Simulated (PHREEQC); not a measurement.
Part of a PHREEQC output (ion-association model, wateq4f.dat) (species under 1e-09 mol/kgw left out):

```
Initial solution 1.

-----------------------------Solution composition------------------------------

	Elements           Molality       Moles

	N(5)              1.780e-02   1.780e-02
	Na                1.300e-02   1.300e-02
	Pb                2.400e-03   2.400e-03

----------------------------Description of solution----------------------------

                                       pH  =   5.293      Charge balance
                                       pe  =   4.000
                        Activity of water  =   0.999
                 Ionic strength (mol/kgw)  =   1.958e-02
                       Mass of water (kg)  =   1.000e+00
                 Total alkalinity (eq/kg)  =   1.436e-16
                       Temperature (°C)  =  24.00
                  Electrical balance (eq)  =   3.160e-15
 Percent error, 100*(Cat-|An|)/(Cat+|An|)  =   0.00
                               Iterations  =   7
                                  Total H  = 1.110124e+02
                                  Total O  = 5.555962e+01

----------------------------Distribution of species----------------------------

                                               Log       Log       Log    mole V
   Species          Molality    Activity  Molality  Activity     Gamma  cm³/mol

   H+              5.718e-06   5.092e-06    -5.243    -5.293    -0.050      0.00
   OH-             2.097e-09   1.821e-09    -8.678    -8.740    -0.061     (0)
   H2O             5.551e+01   9.994e-01     1.744    -0.000     0.000     18.06
N(5)          1.780e-02
   NO3-            1.749e-02   1.514e-02    -1.757    -1.820    -0.063     (0)
   PbNO3+          3.095e-04   2.699e-04    -3.509    -3.569    -0.060     (0)
Na            1.300e-02
   Na+             1.300e-02   1.136e-02    -1.886    -1.945    -0.059     (0)
Pb            2.400e-03
   Pb+2            2.084e-03   1.205e-03    -2.681    -2.919    -0.238     (0)
   PbNO3+          3.095e-04   2.699e-04    -3.509    -3.569    -0.060     (0)
   PbOH+           5.289e-06   4.611e-06    -5.277    -5.336    -0.060     (0)
   Pb2OH+3         4.269e-07   1.244e-07    -6.370    -6.905    -0.536     (0)

------------------------------Saturation indices-------------------------------

  Phase               SI** log IAP   log K(297 K,   1 atm)

  H2(g)           -18.59    -21.73   -3.15  H2
  H2O(g)           -1.54     -0.00    1.54  H2O
  Litharge         -5.09      7.67   12.76  PbO
  Massicot         -5.28      7.67   12.95  PbO
  Minium          -32.36     41.59   73.94  Pb3O4
  O2(g)           -46.36    -49.24   -2.89  O2
  Pb(OH)2          -0.52      7.67    8.18  Pb(OH)2
  Pb2O(OH)2       -10.87     15.33   26.20  PbO:Pb(OH)2
  Pb2O3           -27.12     33.92   61.04  Pb2O3
  PbMetal         -15.19    -10.92    4.27  Pb
  PbO:0.3H2O       -5.31      7.67   12.98  PbO:0.33H2O
  Plattnerite     -23.22     26.25   49.47  PbO2

**For a gas, SI = log10(fugacity). Fugacity = pressure * phi / 1 atm.
  For ideal gases, phi = 1.
```

Task: What share of the N does its main species hold, and what mean charge does dissolved N carry?

Result: NO3- holds 98 % of the N; over all its species the charge per N is -0.97.

Precipitation was switched off in this run. Rows of some solids may be left out of the saturation table. The pe isn't typed and stays at its default of 4, so the indices of metals, sulfur and redox gases mean little.
